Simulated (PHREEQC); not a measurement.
PHREEQC input (ion-association model, wateq4f.dat):

```
SOLUTION 1
  temp 25
  units mol/kgw
  pH 7 charge
  S(-2) 0.07
  N(-3) 0.07
  Cl 0.092078
  Na 7.8e-05
  Mn(2) 0.046
END
```

Output (species under 1e-12 mol/kgw left out):

```
Initial solution 1.

-----------------------------Solution composition------------------------------

	Elements           Molality       Moles

	Cl                9.208e-02   9.208e-02
	Mn(2)             4.600e-02   4.600e-02
	N(-3)             7.000e-02   7.000e-02
	Na                7.800e-05   7.800e-05
	S(-2)             7.000e-02   7.000e-02

----------------------------Description of solution----------------------------

                                       pH  =   8.068      Charge balance
                                       pe  =   4.000
                        Activity of water  =   0.995
                 Ionic strength (mol/kgw)  =   1.951e-01
                       Mass of water (kg)  =   1.000e+00
                 Total alkalinity (eq/kg)  =   7.000e-02
                       Temperature (°C)  =  25.00
                  Electrical balance (eq)  =  -1.233e-11
 Percent error, 100*(Cat-|An|)/(Cat+|An|)  =  -0.00
                               Iterations  =   5
                                  Total H  = 1.113625e+02
                                  Total O  = 5.550627e+01

----------------------------Distribution of species----------------------------

                                               Log       Log       Log    mole V
   Species          Molality    Activity  Molality  Activity     Gamma  cm³/mol

   OH-             1.643e-06   1.164e-06    -5.784    -5.934    -0.149     (0)
   H+              1.072e-08   8.557e-09    -7.970    -8.068    -0.098      0.00
   H2O             5.551e+01   9.954e-01     1.744    -0.002     0.000     18.07
Cl            9.208e-02
   Cl-             8.724e-02   6.226e-02    -1.059    -1.206    -0.146     (0)
   MnCl+           4.655e-03   3.447e-03    -2.332    -2.463    -0.131     (0)
   MnCl2           8.956e-05   9.368e-05    -4.048    -4.028     0.020     (0)
   MnCl3-          2.170e-06   1.606e-06    -5.664    -5.794    -0.131     (0)
Mn(2)         4.600e-02
   Mn+2            4.120e-02   1.359e-02    -1.385    -1.867    -0.482     (0)
   MnCl+           4.655e-03   3.447e-03    -2.332    -2.463    -0.131     (0)
   MnCl2           8.956e-05   9.368e-05    -4.048    -4.028     0.020     (0)
   MnOH+           5.488e-05   4.063e-05    -4.261    -4.391    -0.131     (0)
   MnCl3-          2.170e-06   1.606e-06    -5.664    -5.794    -0.131     (0)
N(-3)         7.000e-02
   NH4+            6.668e-02   4.984e-02    -1.176    -1.302    -0.126     (0)
   NH3             3.319e-03   3.319e-03    -2.479    -2.479     0.000     (0)
Na            7.800e-05
   Na+             7.800e-05   5.810e-05    -4.108    -4.236    -0.128     (0)
S(-2)         7.000e-02
   HS-             6.662e-02   4.723e-02    -1.176    -1.326    -0.149     (0)
   H2S             3.378e-03   3.533e-03    -2.471    -2.452     0.020     (0)
   S-2             2.219e-06   6.666e-07    -5.654    -6.176    -0.522     (0)

------------------------------Saturation indices-------------------------------

  Phase               SI** log IAP   log K(298 K,   1 atm)

  Birnessite       -5.20     38.40   43.60  MnO2
  H2(g)           -24.14    -27.29   -3.15  H2
  H2O(g)           -1.51     -0.00    1.51  H2O
  H2S(g)           -1.45     -2.45   -1.00  H2S
  Halite           -7.02     -5.44    1.58  NaCl
  Hausmannite       5.90     66.93   61.03  Mn3O4
  Manganite         0.99     26.33   25.34  MnOOH
  MnCl2:4H2O       -7.00     -4.29    2.71  MnCl2:4H2O
  MnS(Green)        1.08      4.88    3.80  MnS
  NH3(g)           -4.25     -2.48    1.77  NH3
  Nsutite          -4.16     38.40   42.56  MnO2
  O2(g)           -34.92    -37.81   -2.89  O2
  Pyrochroite      -0.94     14.26   15.20  Mn(OH)2
  Pyrolusite       -2.98     38.40   41.38  MnO2
  Sulfur           16.85      1.82  -15.03  S

**For a gas, SI = log10(fugacity). Fugacity = pressure * phi / 1 atm.
  For ideal gases, phi = 1.
```

No solid was allowed to form. Examples of supersaturated solids here: MnS(Green). Others may be too. The polysulfide entries of wateq4f.dat were taken out for this run. Rows of some solids may be left out of the saturation table. The pe isn't typed and stays at its default of 4, so the indices of metals, sulfur and redox gases mean little.
